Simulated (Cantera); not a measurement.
Cantera with NASA thermochemical tables; ideal gases at 1 bar, condensed phases pure. Values are per mole of reaction as written; species without (g) are pure solids or liquids, kept so even where they would boil at 1 bar. ZrN: taken at fixed stoichiometry.

Zr + N(g) → ZrN

```tsv
T (K)	ΔH° (kJ)	ΔS° (J/K)	ΔG° (kJ)	log10 K
350	-838.2	-154.0	-784.3	117.04
400	?	?	?	?
450	-838.4	-154.6	-768.8	89.24
500	-838.4	-154.7	-761.1	79.51
550	-838.4	-154.7	-753.4	71.55
600	?	?	?	?
650	?	?	?	?
700	-838.3	-154.4	-730.2	54.49
```

Question: What belongs in the gaps?

Answer: 
- 400, ΔH° (kJ): -838.3
- 400, ΔS° (J/K): -154.4
- 400, ΔG° (kJ): -776.6
- 400, log10 K: 101.41
- 600, ΔH° (kJ): -838.4
- 600, ΔS° (J/K): -154.6
- 600, ΔG° (kJ): -745.6
- 600, log10 K: 64.91
- 650, ΔH° (kJ): -838.3
- 650, ΔS° (J/K): -154.5
- 650, ΔG° (kJ): -737.9
- 650, log10 K: 59.30
